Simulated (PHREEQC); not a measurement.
Part of a PHREEQC output (ion-association model, wateq4f.dat) (species under 1e-09 mol/kgw left out):

```
Initial solution 1.

-----------------------------Solution composition------------------------------

	Elements           Molality       Moles

	Cl                1.500e-01   1.500e-01
	Mn(2)             2.300e-01   2.300e-01
	Na                1.500e-01   1.500e-01
	S(6)              2.300e-01   2.300e-01

----------------------------Description of solution----------------------------

                                       pH  =   5.877      Charge balance
                                       pe  =   4.000
                        Activity of water  =   0.990
                 Ionic strength (mol/kgw)  =   5.462e-01
                       Mass of water (kg)  =   1.000e+00
                 Total alkalinity (eq/kg)  =  -6.573e-16
                       Temperature (°C)  =  64.00
                  Electrical balance (eq)  =  -9.362e-14
 Percent error, 100*(Cat-|An|)/(Cat+|An|)  =  -0.00
                               Iterations  =  14
                                  Total H  = 1.110125e+02
                                  Total O  = 5.642623e+01

----------------------------Distribution of species----------------------------

                                               Log       Log       Log    mole V
   Species          Molality    Activity  Molality  Activity     Gamma  cm³/mol

   H+              1.773e-06   1.327e-06    -5.751    -5.877    -0.126      0.00
   OH-             1.409e-07   8.530e-08    -6.851    -7.069    -0.218     (0)
   H2O             5.551e+01   9.895e-01     1.744    -0.005     0.000     18.36
Cl            1.500e-01
   Cl-             1.377e-01   8.497e-02    -0.861    -1.071    -0.210     (0)
   MnCl+           1.172e-02   7.714e-03    -1.931    -2.113    -0.182     (0)
   MnCl2           2.523e-04   2.861e-04    -3.598    -3.543     0.055     (0)
   MnCl3-          1.018e-05   6.696e-06    -4.992    -5.174    -0.182     (0)
Mn(2)         2.300e-01
   MnSO4           1.174e-01   1.331e-01    -0.930    -0.876     0.055     (0)
   Mn+2            1.006e-01   2.228e-02    -0.997    -1.652    -0.655     (0)
   MnCl+           1.172e-02   7.714e-03    -1.931    -2.113    -0.182     (0)
   MnCl2           2.523e-04   2.861e-04    -3.598    -3.543     0.055     (0)
   MnOH+           1.080e-05   7.105e-06    -4.967    -5.148    -0.182     (0)
   MnCl3-          1.018e-05   6.696e-06    -4.992    -5.174    -0.182     (0)
Na            1.500e-01
   Na+             1.350e-01   9.265e-02    -0.870    -1.033    -0.163     (0)
   NaSO4-          1.501e-02   1.005e-02    -1.824    -1.998    -0.174     (0)
S(6)          2.300e-01
   MnSO4           1.174e-01   1.331e-01    -0.930    -0.876     0.055     (0)
   SO4-2           9.761e-02   1.740e-02    -1.010    -1.760    -0.749     (0)
   NaSO4-          1.501e-02   1.005e-02    -1.824    -1.998    -0.174     (0)
   HSO4-           9.166e-06   5.885e-06    -5.038    -5.230    -0.192     (0)

------------------------------Saturation indices-------------------------------

  Phase               SI** log IAP   log K(337 K,   1 atm)

  Birnessite      -13.75     29.85   43.60  MnO2
  H2(g)           -19.75    -23.05   -3.30  H2
  H2O(g)           -0.62     -0.00    0.62  H2O
  Halite           -3.76     -2.10    1.66  NaCl
  Hausmannite      -2.45     50.04   52.50  Mn3O4
  Manganite        -5.37     19.97   25.34  MnOOH
  Mirabilite       -4.37     -3.87    0.50  Na2SO4:10H2O
  MnCl2:4H2O       -8.00     -3.81    4.18  MnCl2:4H2O
  MnSO4            -4.77     -3.41    1.36  MnSO4
  Nsutite         -12.72     29.85   42.56  MnO2
  O2(g)           -32.08    -35.15   -3.08  O2
  Pyrochroite      -5.11     10.09   15.20  Mn(OH)2
  Pyrolusite       -6.01     29.85   35.86  MnO2
  Thenardite       -3.60     -3.83   -0.23  Na2SO4

**For a gas, SI = log10(fugacity). Fugacity = pressure * phi / 1 atm.
  For ideal gases, phi = 1.
```

Task: What share of the Cl does its main species hold, and what mean charge does dissolved Cl carry?

Result: Cl- holds 92 % of the Cl; over all its species the charge per Cl is -0.84.

This is a speciation only: nothing precipitates in the calculation. Complexes and solids missing from the database can't appear. Constants without temperature data keep their 25 °C values here. Rows of some solids may be left out of the saturation table. The pe isn't typed and stays at its default of 4, so the indices of metals, sulfur and redox gases mean little. Solids whose constants lack an enthalpy keep their 25 °C log K in the table.
